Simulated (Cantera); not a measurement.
Source: NASA polynomial tables (part measured, part estimated), evaluated in Cantera. Values are per mole of reaction as written; species without (g) are pure solids or liquids, kept so even where they would boil at 1 bar. VO: taken at fixed stoichiometry.

Problem. Between 300 and 1048 K, where is each reaction favourable under standard conditions?
- 2 V2O3 → O2(g) + 4 VO

Solution. 
- 2 V2O3 → O2(g) + 4 VO: ΔG° is 661 kJ at 300 K and 541 kJ at 1048 K; it stays positive (K < 1). ΔH° is 707 kJ and ΔS° 159 J/K at 1048 K.
